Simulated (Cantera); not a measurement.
Input (Python, Cantera):

```python
import numpy as np
import cantera as ct

gas = ct.Solution("gri30.yaml")
gas.TPX = 1198, 720000, {'C2H4': 1, 'O2': 4.29, 'N2': 32.6}
reactor = ct.IdealGasReactor(gas, energy="on", clone=False)
net = ct.ReactorNet([reactor])
net.rtol, net.atol = 1e-08, 1e-16
show = ['C2H4', 'O2', 'CH2', 'CH2CO', 'H2']
times = np.geomspace(2e-06, 3, 15)

steps = ct.SolutionArray(gas, extra=["t"])
rows = []
print(f"{'t/s':>10s}{'T/K':>9s}{'P/Pa':>11s}" + "".join(f"{s:>11s}" for s in show))
for t in times:
    while net.time < t:
        t_next = net.step()
        steps.append(gas.state, t=t_next)
    rows.append([np.interp(t, steps.t, y) for y in (steps.T, steps.P, *steps(*show).X.T)])
    print(f"{t:10.3e}{rows[-1][0]:9.1f}{rows[-1][1]:11.4g}" + "".join(f"{x:11.3e}" for x in rows[-1][2:]))
rate = np.gradient(steps.T, steps.t)
print("integrator steps:", len(steps.t))
if steps.T.max() > steps.T[0] + 200:
    print(f"time of steepest temperature rise: {steps.t[rate.argmax()]:.4e} s")
gas.TPX = 1198, 720000, {'C2H4': 1, 'O2': 4.29, 'N2': 32.6}
gas.equilibrate("UV")
print(f"equilibrium (UV): T = {gas.T:.1f} K  " + "  ".join(f"{s} {gas[s].X[0]:.3e}" for s in show))
```

Result:

```
       t/s      T/K       P/Pa       C2H4         O2        CH2      CH2CO         H2
 2.000e-06   1198.0    7.2e+05  2.639e-02  1.132e-01  1.122e-20  5.206e-13  9.971e-10
 5.523e-06   1198.0    7.2e+05  2.639e-02  1.132e-01  5.103e-20  2.391e-12  2.754e-09
 1.525e-05   1198.0    7.2e+05  2.639e-02  1.132e-01  1.873e-19  8.798e-12  7.605e-09
 4.212e-05   1198.0    7.2e+05  2.639e-02  1.132e-01  7.102e-19  3.332e-11  2.100e-08
 1.163e-04   1198.0    7.2e+05  2.639e-02  1.132e-01  3.584e-18  1.675e-10  5.802e-08
 3.212e-04   1198.0    7.2e+05  2.639e-02  1.132e-01  3.655e-17  1.688e-09  1.605e-07
 8.870e-04   1198.0    7.2e+05  2.639e-02  1.132e-01  4.788e-15  1.913e-07  4.894e-07
 2.449e-03   2365.2  1.424e+06  3.519e-29  3.367e-02  3.945e-19  2.594e-21  2.228e-04
 6.764e-03   2360.0   1.42e+06  3.226e-29  3.270e-02  3.609e-19  2.364e-21  2.201e-04
 1.868e-02   2352.6  1.416e+06  2.731e-29  3.135e-02  3.167e-19  2.070e-21  2.165e-04
 5.159e-02   2348.8  1.414e+06  2.531e-29  3.065e-02  2.954e-19  1.932e-21  2.146e-04
 1.425e-01   2348.6  1.413e+06  2.644e-29  3.061e-02  2.941e-19  1.924e-21  2.145e-04
 3.934e-01   2348.6  1.413e+06  2.520e-29  3.061e-02  2.941e-19  1.924e-21  2.145e-04
 1.086e+00   2348.6  1.413e+06  2.519e-29  3.061e-02  2.941e-19  1.924e-21  2.145e-04
 3.000e+00   2348.6  1.413e+06  2.519e-29  3.061e-02  2.941e-19  1.924e-21  2.145e-04
integrator steps: 1936
time of steepest temperature rise: 1.2151e-03 s
equilibrium (UV): T = 2348.6 K  C2H4 3.108e-29  O2 3.061e-02  CH2 4.805e-19  CH2CO 2.712e-21  H2 2.145e-04
```

Model: GRI-Mech 3.0 (53 species, 325 reactions), integrated in Cantera. GRI-Mech 3.0 was tuned for natural gas; its chemistry of ethylene as a main component is partial and can be far from experiment.
